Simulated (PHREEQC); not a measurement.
Solution (25 °C): 0.0017 mol/kgw NaAsO2 and 0.029 mol/kgw NaHCO3. Closed to the air; pH follows from the charge balance.

Equilibrium calculation in PHREEQC: ion-association model, wateq4f.dat.

```tsv
quantity	before	after
pH	8.69	8.15
ionic strength (mol/kgw)	0.0311	0.0289
HCO3- (mol/kgw)	0.0273	0.0279
CO3-2 (mol/kgw)	0.00101	0.000293
NaHCO3 (mol/kgw)	0.000332	0.000327
NaCO3- (mol/kgw)	0.000298	8.41e-5
SI of Nahcolite (NaHCO3)	-2.68	-2.69
SI of Natron (Na2CO3:10H2O)	-5.15	-5.72
```

**Question.** Which change was made?
A. NaAsO2 left out
B. 0.019 mol/kgw HCl added
C. temperature from 25 to 20 °C
D. temperature from 25 to 90 °C
E. NaHCO3 from 0.029 to 0.0029 mol/kgw

**Answer.** A, NaAsO2 left out

This is a speciation only: nothing precipitates in the calculation.
